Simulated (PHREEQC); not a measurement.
Part of a PHREEQC output (ion-association model, phreeqc.dat) (species under 1e-09 mol/kgw left out):

```
Initial solution 1.

-----------------------------Solution composition------------------------------

	Elements           Molality       Moles

	C(4)              1.100e-02   1.100e-02
	Na                2.200e-02   2.200e-02
	P                 2.500e-03   2.500e-03

----------------------------Description of solution----------------------------

                                       pH  =  10.143      Charge balance
                                       pe  =   4.000
    Specific Conductance (µS/cm,  22°C)  = 1825
                        Density (g/cm³)  =   0.99909
                               Volume (L)  =   1.00232
                        Activity of water  =   0.999
                 Ionic strength (mol/kgw)  =   2.844e-02
                       Mass of water (kg)  =   1.000e+00
                 Total alkalinity (eq/kg)  =   1.950e-02
                       Total CO2 (mol/kg)  =   1.100e-02
                       Temperature (°C)  =  22.00
                  Electrical balance (eq)  =   3.923e-17
 Percent error, 100*(Cat-|An|)/(Cat+|An|)  =   0.00
                               Iterations  =   9
                                  Total H  = 1.110202e+02
                                  Total O  = 5.554935e+01

----------------------------Distribution of species----------------------------

                                               Log       Log       Log    mole V
   Species          Molality    Activity  Molality  Activity     Gamma  cm³/mol

   OH-             1.314e-04   1.114e-04    -3.881    -3.953    -0.072     -4.08
   H2O             5.551e+01   9.994e-01     1.744    -0.000     0.000     18.06
C(4)          1.100e-02
   HCO3-           5.116e-03   4.396e-03    -2.291    -2.357    -0.066     24.64
   CO3-2           4.933e-03   2.689e-03    -2.307    -2.570    -0.264     -5.01
   NaCO3-          9.052e-04   7.724e-04    -3.043    -3.112    -0.069     -1.07
   NaHCO3          4.491e-05   4.520e-05    -4.348    -4.345     0.003      1.80
   CO2             7.359e-07   7.408e-07    -6.133    -6.130     0.003     34.29
Na            2.200e-02
   Na+             2.100e-02   1.797e-02    -1.678    -1.745    -0.067     -1.45
   NaCO3-          9.052e-04   7.724e-04    -3.043    -3.112    -0.069     -1.07
   NaHPO4-         5.307e-05   4.560e-05    -4.275    -4.341    -0.066     35.54
   NaHCO3          4.491e-05   4.520e-05    -4.348    -4.345     0.003      1.80
P             2.500e-03
   HPO4-2          2.412e-03   1.301e-03    -2.618    -2.886    -0.268      7.30
   NaHPO4-         5.307e-05   4.560e-05    -4.275    -4.341    -0.066     35.54
   PO4-3           3.276e-05   7.668e-06    -4.485    -5.115    -0.631    -21.87
   H2PO4-          1.786e-06   1.535e-06    -5.748    -5.814    -0.066     33.43

------------------------------Saturation indices-------------------------------

  Phase               SI** log IAP   log K(295 K,   1 atm)

  CO2(g)           -4.70     -6.13   -1.43  CO2
  H2(g)           -28.33    -31.42   -3.09  H2
  H2O(g)           -1.58     -0.00    1.58  H2O
  O2(g)           -27.64    -30.51   -2.87  O2

**For a gas, SI = log10(fugacity). Fugacity = pressure * phi / 1 atm.
  For ideal gases, phi = 1.
```

Question: What share of the P does its main species hold, and what mean charge does dissolved P carry?

Answer: HPO4-2 holds 96 % of the P; over all its species the charge per P is -1.99.

Precipitation was switched off in this run. Rows of some solids may be left out of the saturation table. The pe isn't typed and stays at its default of 4, so the indices of metals, sulfur and redox gases mean little.
